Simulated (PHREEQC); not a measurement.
Make-up at 92 °C: 0.011 mol/kgw CsF, 0.024 mol/kgw KI and 0.0047 mol/kgw H2SO4. Closed to the air; pH follows from the charge balance.

Computed with PHREEQC (ion-association model, wateq4f.dat).

This is a speciation only: nothing precipitates in the calculation.

### Question
Estimate the pH.

### Answer
pH 3.22.

### Question
In which forms is K present?

### Answer
K+ 97 %, KSO4- 2.7 % of the K.

Species that the database lacks are ignored. Constants without temperature data keep their 25 °C values here.
